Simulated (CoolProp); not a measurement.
A single-stage vapour-compression cycle with diethyl ether: evaporating at 322.15 K (dew point), condensing at 376.15 K (bubble point), superheat 10 K, subcooling 8 K, compressor efficiency 0.85, no pressure losses. Each further row changes one setting.

The numbers come from the reference Helmholtz-energy equation of state, Thol 2014 in CoolProp.

```json
[
 {"case": "as stated", "cooling COP": "(withheld)", "pressure ratio": "4.24", "discharge temperature (K)": "376.1", "refrigerating effect (kJ/kg)": "247", "volumetric capacity (kJ/m³)": "1160"},
 {"case": "evaporating temperature 327.15 K", "cooling COP": "4.76", "pressure ratio": "3.62", "discharge temperature (K)": "376.1", "refrigerating effect (kJ/kg)": "255", "volumetric capacity (kJ/m³)": "(withheld)"},
 {"case": "condensing temperature 371.15 K", "cooling COP": "4.72", "pressure ratio": "(withheld)", "discharge temperature (K)": "(withheld)", "refrigerating effect (kJ/kg)": "260", "volumetric capacity (kJ/m³)": "1220"},
 {"case": "subcooling 13 K", "cooling COP": "(withheld)", "pressure ratio": "4.24", "discharge temperature (K)": "376.1", "refrigerating effect (kJ/kg)": "260", "volumetric capacity (kJ/m³)": "1220"},
 {"case": "superheat 20 K", "cooling COP": "4.26", "pressure ratio": "4.24", "discharge temperature (K)": "385.1", "refrigerating effect (kJ/kg)": "266", "volumetric capacity (kJ/m³)": "1200"},
 {"case": "compressor efficiency 0.75", "cooling COP": "3.65", "pressure ratio": "4.24", "discharge temperature (K)": "379.0", "refrigerating effect (kJ/kg)": "247", "volumetric capacity (kJ/m³)": "1160"}
]
```

Question: Some entries are withheld; supply them.

Answer: 
- as stated, cooling COP: 4.14
- evaporating temperature 327.15 K, volumetric capacity (kJ/m³): 1390
- condensing temperature 371.15 K, pressure ratio: 3.78
- condensing temperature 371.15 K, discharge temperature (K): 371.6
- subcooling 13 K, cooling COP: 4.36

The compression ends wet for: as stated; evaporating temperature 327.15 K; subcooling 13 K.
